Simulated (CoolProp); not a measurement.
A single-stage vapour-compression cycle with CHF3 (R23): evaporating at 194.15 K (dew point), condensing at 238.15 K (bubble point), superheat 8 K, subcooling 8 K, compressor efficiency 0.8, no pressure losses. Each further row changes one setting.

Values from CoolProp's reference Helmholtz-energy equation of state, Penoncello 2003.

```
case                              cooling COP  pressure ratio  discharge temperature (K)  refrigerating effect (kJ/kg)  volumetric capacity (kJ/m³)
--------------------------------  -----------  --------------  -------------------------  ----------------------------  ---------------------------
as stated                                2.91            7.04                      308.4                           196                         1020
evaporating temperature 199.15 K         3.46            5.37                      298.7                           198                         1330
condensing temperature 233.15 K          3.37            5.87                      297.7                           203                         1060
subcooling 13 K                          3.01            7.04                      308.4                           203                         1060
superheat 18 K                           2.86            7.04                      321.2                           203                          999
compressor efficiency 0.7                2.55            7.04                      320.3                           196                         1020
```
